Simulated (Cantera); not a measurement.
A closed system holds: 1 mol SiC, 0.021 mol CO₂, 120 mol N₂, at 0.00133 bar.

These are equilibrium values from Cantera (NASA tables, ideal gas, pure condensed phases), not measurements of a reactor. Candidate condensed phases: C, Si, SiC, SiO₂, Si₂N₂O, Si₃N₄; 34 gas species. Rates play no part. All values below are at 1627 °C.

Base state: N₂ 0.999, Si 0.000351, CO 0.000347 (mole fractions); condensed: C(graphite) + SiC(s).

**Question.** What changes in the equilibrium state with this change: pressure from 0.00133 bar to 1.60e-5 bar?

**Answer.** 
```tsv
species	before	after
N₂	0.999	0.991
Si	0.000351	0.00797
CO	0.000347	0.000346
SiC₂	8.89e-6	0.000202
CN	3.91e-6	3.55e-5
Si₂C	6.16e-6	3.81e-5
SiN	4.29e-6	1.06e-5
C(graphite), mol	0.0214	0.921
SiC(s), mol	0.954	0
```
The tables' values for SiN are old estimates; treat these amounts as uncertain.
